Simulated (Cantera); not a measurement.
A Cantera script and what it prints.

```python
import numpy as np
import cantera as ct

gas_names = [...]  # 136 gases of nasa_gas.yaml made of C, H, N, O
cond_names = """
    C(gr) C6H6(L) C7H8(L) C8H18(L),n-octa H2O(s) H2O(L)
""".split()


# ... load() reads the species with a 1 bar reference pressure and builds the phases ...
atoms = {
    'C2H5OH': {'C': 2, 'H': 6, 'O': 1},
    'H2O': {'H': 2, 'O': 1},
    'N2': {'N': 2},
}
top_T = {'C(gr)': 4500}  # K; cautious upper limits of use, not melting points


# ... equilibrate(T, P, feed) seeds the gas with the atoms and calls Mixture.equilibrate('TP', solver="vcs", rtol=1e-11, max_steps=5000) ...
results = []
feed = {'C2H5OH': 1, 'H2O': 4, 'N2': 11}  # mol
T = 2198  # K
P = 1000  # Pa
mix = equilibrate(T, P, feed)
results.append((T, P, feed, dict(zip(mix.species_names, mix.species_moles))))
x = sorted(zip(gas.X, gas.species_names), reverse=True)
print(f"T = {T:g} K  P = {P:g} Pa  gas = {mix.phase_moles(0):.4g} mol")
print("   x: " + "  ".join(f"{s} {v:.3e}" for v, s in x if v > 0.001))
print("   condensed (mol): " + ("  ".join(f"{mix.phase(i).name} {mix.phase_moles(i):.4g}"
      for i in range(1, mix.n_phases) if mix.phase_moles(i) > 1e-12) or "none"))
```

It prints:

```
T = 2198 K  P = 1000 Pa  gas = 20.28 mol
   x: N2 5.423e-01  H2 1.977e-01  H2O 1.339e-01  CO 8.739e-02  H 2.476e-02  CO2 1.122e-02  OH 2.333e-03
   condensed (mol): none
```

These are equilibrium values from Cantera (NASA tables, ideal gas, pure condensed phases), not measurements of a reactor.
